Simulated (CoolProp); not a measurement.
Saturation properties of CF3OCH3 (HFE-143m).

The numbers come from the reference Helmholtz-energy equation of state, Akasaka 2012 in CoolProp.

| T (K) | p (bar) | liquid density (kg/m³) | vapour density (kg/m³) | enthalpy of vaporisation (kJ/kg) |
|---|---|---|---|---|
| 271.5 | 2.419 | 1175 | 11.76 | 199.2 |
| 274.8 | 2.720 | 1165 | 13.17 | 196.7 |
| 278 | 3.039 | 1156 | 14.65 | ? |
| 281.3 | 3.396 | 1146 | 16.33 | 191.8 |
| 284.5 | 3.772 | 1136 | ? | 189.3 |
| 287.8 | 4.193 | 1125 | 20.07 | 186.6 |
| 291.1 | 4.648 | 1115 | 22.22 | 183.9 |
| 294.3 | 5.123 | 1105 | 24.48 | ? |
| 297.6 | 5.651 | 1094 | 27.00 | 178.4 |
| 300.8 | 6.201 | ? | ? | 175.5 |

**Question.** What belongs in the gaps?

**Answer.** 
- 278, enthalpy of vaporisation (kJ/kg): 194.3
- 284.5, vapour density (kg/m³): 18.09
- 294.3, enthalpy of vaporisation (kJ/kg): 181.2
- 300.8, liquid density (kg/m³): 1083
- 300.8, vapour density (kg/m³): 29.66

It boils at 249.6 K under 1 atm.
